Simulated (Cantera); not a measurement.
An adiabatic, constant-pressure homogeneous reactor starts with CH₄ : O₂ : N₂ : H₂ = 1 : 2.08 : 12.1 : 0.11 (molar parts), equivalence ratio 0.99, at 1248 K and 1.00 atm.

Cantera simulation using GRI-Mech 3.0 (53 species, 325 reactions); the numbers are that mechanism's predictions, not measurements.

x: mole fraction; the columns are a selection and need not sum to one.

```tsv
t (s)	T (K)	x CH₄	x O₂	x CH₂CO	x H₂O₂	x CH₂O	x OH
2.00e-6	1248	0.0654	0.136	<1e-12	1.72e-12	2.22e-12	4.27e-11
9.28e-6	1248	0.0654	0.136	<1e-12	3.62e-11	5.64e-11	1.00e-10
4.31e-5	1248	0.0654	0.136	<1e-12	7.00e-10	1.38e-9	2.10e-10
0.000200	1248	0.0654	0.136	<1e-12	9.69e-9	3.89e-8	1.02e-9
0.000928	1248	0.0654	0.136	2.01e-12	(withheld)	(withheld)	(withheld)
0.00431	1251	0.0648	0.136	9.17e-8	3.07e-7	0.000177	1.30e-7
0.0200	2448	<1e-12	0.00944	<1e-12	7.79e-8	3.49e-11	0.00634
0.0928	2441	<1e-12	0.00835	<1e-12	7.21e-8	3.65e-11	0.00601
0.431	2441	<1e-12	0.00834	<1e-12	7.20e-8	3.65e-11	0.00601
2.00	2441	<1e-12	0.00834	<1e-12	7.20e-8	3.65e-11	0.00601
```

Complete the blanks.


- 0.000928, x H₂O₂: 6.27e-8
- 0.000928, x CH₂O: 2.90e-6
- 0.000928, x OH: 1.89e-8
